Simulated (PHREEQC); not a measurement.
Part of a PHREEQC output (ion-association model, wateq4f.dat) (species under 1e-09 mol/kgw left out):

```
Initial solution 1.

-----------------------------Solution composition------------------------------

	Elements           Molality       Moles

	Ca                9.300e-04   9.300e-04
	Cl                1.860e-03   1.860e-03
	Rb                9.750e-03   9.750e-03

----------------------------Description of solution----------------------------

                                       pH  =  11.935      Charge balance
                                       pe  =   4.000
                        Activity of water  =   1.000
                 Ionic strength (mol/kgw)  =   1.237e-02
                       Mass of water (kg)  =   1.000e+00
                 Total alkalinity (eq/kg)  =   9.750e-03
                       Temperature (°C)  =  25.00
                  Electrical balance (eq)  =  -4.196e-11
 Percent error, 100*(Cat-|An|)/(Cat+|An|)  =  -0.00
                               Iterations  =   6
                                  Total H  = 1.110222e+02
                                  Total O  = 5.551597e+01

----------------------------Distribution of species----------------------------

                                               Log       Log       Log    mole V
   Species          Molality    Activity  Molality  Activity     Gamma  cm³/mol

   OH-             9.663e-03   8.607e-03    -2.015    -2.065    -0.050     (0)
   H2O             5.551e+01   9.996e-01     1.744    -0.000     0.000     18.07
Ca            9.300e-04
   Ca+2            8.435e-04   5.448e-04    -3.074    -3.264    -0.190     (0)
   CaOH+           8.653e-05   7.774e-05    -4.063    -4.109    -0.047     (0)
Cl            1.860e-03
   Cl-             1.860e-03   1.657e-03    -2.730    -2.781    -0.050     (0)
Rb            9.750e-03
   Rb+             9.750e-03   8.707e-03    -2.011    -2.060    -0.049     (0)

------------------------------Saturation indices-------------------------------

  Phase               SI** log IAP   log K(298 K,   1 atm)

  H2(g)           -31.87    -35.02   -3.15  H2
  H2O(g)           -1.51     -0.00    1.51  H2O
  O2(g)           -19.45    -22.34   -2.89  O2
  Portlandite      -2.19     20.61   22.80  Ca(OH)2

**For a gas, SI = log10(fugacity). Fugacity = pressure * phi / 1 atm.
  For ideal gases, phi = 1.
```

**Question.** What share of the Ca does its main species hold, and what mean charge does dissolved Ca carry?

**Answer.** Ca+2 holds 91 % of the Ca; over all its species the charge per Ca is 1.91.

This is a speciation only: nothing precipitates in the calculation. Rows of some solids may be left out of the saturation table. The pe isn't typed and stays at its default of 4, so the indices of metals, sulfur and redox gases mean little.
